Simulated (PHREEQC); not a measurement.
PHREEQC input (ion-association model, wateq4f.dat):

```
SOLUTION 1
  temp 45
  units mol/kgw
  pH 7 charge
  S(6) 0.2022
  Zn 0.0022
  Fe(2) 0.2
END
```

Output:

```
Initial solution 1.

-----------------------------Solution composition------------------------------

	Elements           Molality       Moles

	Fe(2)             2.000e-01   2.000e-01
	S(6)              2.022e-01   2.022e-01
	Zn                2.200e-03   2.200e-03

----------------------------Description of solution----------------------------

                                       pH  =   5.600      Charge balance
                                       pe  =   4.000
                        Activity of water  =   0.995
                 Ionic strength (mol/kgw)  =   3.635e-01
                       Mass of water (kg)  =   1.000e+00
                 Total alkalinity (eq/kg)  =  -8.967e-16
                       Temperature (°C)  =  45.00
                  Electrical balance (eq)  =  -2.341e-13
 Percent error, 100*(Cat-|An|)/(Cat+|An|)  =  -0.00
                               Iterations  =  13
                                  Total H  = 1.110125e+02
                                  Total O  = 5.631503e+01

----------------------------Distribution of species----------------------------

                                               Log       Log       Log    mole V
   Species          Molality    Activity  Molality  Activity     Gamma  cm³/mol

   H+              3.264e-06   2.511e-06    -5.486    -5.600    -0.114      0.00
   OH-             2.399e-08   1.557e-08    -7.620    -7.808    -0.188     (0)
   H2O             5.551e+01   9.950e-01     1.744    -0.002     0.000     18.19
Fe(2)         2.000e-01
   FeSO4           1.098e-01   1.194e-01    -0.959    -0.923     0.036     (0)
   Fe+2            9.016e-02   2.371e-02    -1.045    -1.625    -0.580     (0)
   FeOH+           1.741e-05   1.206e-05    -4.759    -4.919    -0.160     (0)
   FeHSO4+         3.095e-06   2.235e-06    -5.509    -5.651    -0.141     (0)
   Fe(OH)2         1.909e-10   2.076e-10    -9.719    -9.683     0.036     (0)
   Fe(OH)3-        5.305e-15   3.674e-15   -14.275   -14.435    -0.160     (0)
H(0)          6.811e-23
   H2              3.406e-23   3.703e-23   -22.468   -22.431     0.036     (0)
O(0)          0.000e+00
   O2              0.000e+00   0.000e+00   -41.509   -41.473     0.036     (0)
S(6)          2.022e-01
   FeSO4           1.098e-01   1.194e-01    -0.959    -0.923     0.036     (0)
   SO4-2           9.035e-02   2.010e-02    -1.044    -1.697    -0.653     (0)
   ZnSO4           9.461e-04   1.029e-03    -3.024    -2.988     0.036     (0)
   Zn(SO4)2-2      5.349e-04   1.455e-04    -3.272    -3.837    -0.565     (0)
   HSO4-           1.154e-05   7.842e-06    -4.938    -5.106    -0.168     (0)
   FeHSO4+         3.095e-06   2.235e-06    -5.509    -5.651    -0.141     (0)
Zn            2.200e-03
   ZnSO4           9.461e-04   1.029e-03    -3.024    -2.988     0.036     (0)
   Zn+2            7.185e-04   1.889e-04    -3.144    -3.724    -0.580     (0)
   Zn(SO4)2-2      5.349e-04   1.455e-04    -3.272    -3.837    -0.565     (0)
   ZnOH+           4.712e-07   3.403e-07    -6.327    -6.468    -0.141     (0)
   Zn(OH)2         3.436e-10   3.736e-10    -9.464    -9.428     0.036     (0)
   Zn(OH)3-        6.483e-16   4.682e-16   -15.188   -15.330    -0.141     (0)
   Zn(OH)4-2       1.081e-22   2.941e-23   -21.966   -22.532    -0.565     (0)

------------------------------Saturation indices-------------------------------

  Phase               SI** log IAP   log K(318 K,   1 atm)

  Bianchite        -3.66     -5.43   -1.77  ZnSO4:6H2O
  Goslarite        -3.63     -5.44   -1.81  ZnSO4:7H2O
  H2(g)           -19.20    -22.43   -3.23  H2
  H2O(g)           -1.03     -0.00    1.03  H2O
  Melanterite      -1.34     -3.34   -2.00  FeSO4:7H2O
  O2(g)           -38.46    -41.47   -3.01  O2
  Zincite(c)       -2.66      7.47   10.13  ZnO
  Zincosite        -7.55     -5.42    2.13  ZnSO4
  Zn(OH)2-a        -4.98      7.47   12.45  Zn(OH)2
  Zn(OH)2-b        -4.28      7.47   11.75  Zn(OH)2
  Zn(OH)2-c        -4.73      7.47   12.20  Zn(OH)2
  Zn(OH)2-e        -4.03      7.47   11.50  Zn(OH)2
  Zn(OH)2-g        -4.24      7.47   11.71  Zn(OH)2
  Zn2(OH)2SO4      -5.45      2.05    7.50  Zn2(OH)2SO4
  Zn3O(SO4)2      -19.53     -3.37   16.16  ZnO:2ZnSO4
  Zn4(OH)6SO4     -11.40     17.00   28.40  Zn4(OH)6SO4
  ZnMetal         -35.79    -11.72   24.06  Zn
  ZnO(a)           -3.84      7.47   11.31  ZnO
  ZnSO4:H2O        -4.36     -5.42   -1.06  ZnSO4:H2O

**For a gas, SI = log10(fugacity). Fugacity = pressure * phi / 1 atm.
  For ideal gases, phi = 1.
```

No solid was allowed to form. Species that the database lacks are ignored. Away from 25 °C the constants follow the database's enthalpies or fits; those with neither stay at their 25 °C values. Rows of some solids may be left out of the saturation table. The pe isn't typed and stays at its default of 4, so the indices of metals, sulfur and redox gases mean little. Solids whose constants lack an enthalpy keep their 25 °C log K in the table.
